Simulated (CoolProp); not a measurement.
Diethyl ether at 363.92 K and 0.849 MPa is throttled through a valve to 0.122 MPa with no heat exchange. Each further row changes one setting.

Model: reference Helmholtz-energy equation of state, Thol 2014, in CoolProp.

| case | temperature change (K) | final phase | final density (kg/m³) |
|---|---|---|---|
| as stated | -51.0 | two-phase, vapour fraction 0.360 | 10.1 |
| outlet pressure 0.0366 MPa | -82.1 | two-phase, vapour fraction 0.527 | 2.25 |
| outlet pressure 0.159 MPa | -43.0 | two-phase, vapour fraction 0.312 | 14.9 |
